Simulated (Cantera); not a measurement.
Charge: 1 mol acetone, 0.47 mol CO2, held at 2823 K and 101000 Pa.

Cantera equilibrium calculation (NASA polynomials, part measured and part estimated; ideal gas, pure solids and liquids). The feed counts by its element totals alone. Kinetics and transport are ignored.

| species | before | after |
|---|---|---|
| H2 | 0.535 | 0.452 |
| CO | 0.380 | 0.359 |
| H | 0.0645 | 0.172 |
| C2H2 (acetylene) | 0.0193 | 0.0163 |
| CH4 | 2.77e-5 | 2.33e-6 |
| C2 | 4.05e-6 | 3.42e-5 |
| C3 | 4.13e-5 | 0.000348 |
| C | 8.35e-6 | 7.05e-5 |
| CH3 | 5.53e-5 | 1.47e-5 |
| CH | 3.76e-6 | 1.00e-5 |
| C(graphite), mol | 1.32 | 1.33 |
Gas species are given as mole fractions.

Problem. Name the change that produced these shifts.
A. pressure from 101000 Pa to 12000 Pa
B. temperature from 2823 K to 2723.15 K
C. temperature from 2823 K to 1050 K
D. temperature from 2823 K to 1873 K

Solution. A, pressure from 101000 Pa to 12000 Pa
